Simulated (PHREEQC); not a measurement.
Make-up at 20 °C: 0.58 mmol/kgw LiF, 0.14 mmol/kgw CdSO4 and 2.8 mmol/kgw NiSO4. Closed to the air; pH follows from the charge balance.

Equilibrium calculation in PHREEQC: ion-association model, wateq4f.dat.

Question: Give the saturation index SI = log(IAP/K) of Morenosite (NiSO4:7H2O), Cd(OH)2 (Cd(OH)2), before anything precipitates. Which could form?

Answer: Morenosite -3.21; Cd(OH)2 -4.76. All of them are undersaturated. (pH 6.52.)

A positive SI says that a solid can form, not how fast.
